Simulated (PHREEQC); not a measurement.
Part of a PHREEQC output (ion-association model, wateq4f.dat) (species under 1e-09 mol/kgw left out):

```
Initial solution 1.

-----------------------------Solution composition------------------------------

	Elements           Molality       Moles

	Ag                1.160e-03   1.160e-03
	S(6)              5.800e-04   5.800e-04

----------------------------Description of solution----------------------------

                                       pH  =   6.482      Charge balance
                                       pe  =   4.000
                        Activity of water  =   1.000
                 Ionic strength (mol/kgw)  =   1.712e-03
                       Mass of water (kg)  =   1.000e+00
                 Total alkalinity (eq/kg)  =  -6.932e-18
                       Temperature (°C)  =  65.00
                  Electrical balance (eq)  =   1.611e-15
 Percent error, 100*(Cat-|An|)/(Cat+|An|)  =   0.00
                               Iterations  =   4
                                  Total H  = 1.110124e+02
                                  Total O  = 5.550854e+01

----------------------------Distribution of species----------------------------

                                               Log       Log       Log    mole V
   Species          Molality    Activity  Molality  Activity     Gamma  cm³/mol

   OH-             3.841e-07   3.653e-07    -6.416    -6.437    -0.022     (0)
   H+              3.452e-07   3.295e-07    -6.462    -6.482    -0.020      0.00
   H2O             5.551e+01   1.000e+00     1.744    -0.000     0.000     18.37
Ag            1.160e-03
   Ag+             1.146e-03   1.090e-03    -2.941    -2.962    -0.022     (0)
   AgSO4-          1.399e-05   1.331e-05    -4.854    -4.876    -0.022     (0)
   AgOH            3.308e-09   3.309e-09    -8.480    -8.480     0.000     (0)
S(6)          5.800e-04
   SO4-2           5.660e-04   4.648e-04    -3.247    -3.333    -0.085     (0)
   AgSO4-          1.399e-05   1.331e-05    -4.854    -4.876    -0.022     (0)
   HSO4-           4.216e-08   4.012e-08    -7.375    -7.397    -0.021     (0)

------------------------------Saturation indices-------------------------------

  Phase               SI** log IAP   log K(338 K,   1 atm)

  Ag2O             -4.64      7.04   11.68  Ag2O
  AgMetal           4.36     -6.96  -11.32  Ag
  H2(g)           -20.96    -24.27   -3.30  H2
  H2O(g)           -0.60     -0.00    0.60  H2O
  O2(g)           -29.39    -32.46   -3.08  O2

**For a gas, SI = log10(fugacity). Fugacity = pressure * phi / 1 atm.
  For ideal gases, phi = 1.
```

Problem. What share of the Ag does its main species hold, and what mean charge does dissolved Ag carry?

Solution. Ag+ holds 99 % of the Ag; over all its species the charge per Ag is 0.98.

Precipitation was switched off in this run. Complexes and solids missing from the database can't appear. At this temperature some constants are extrapolated from 25 °C, and those without enthalpy data are left unchanged. Rows of some solids may be left out of the saturation table. The pe isn't typed and stays at its default of 4, so the indices of metals, sulfur and redox gases mean little. Solids whose constants lack an enthalpy keep their 25 °C log K in the table.
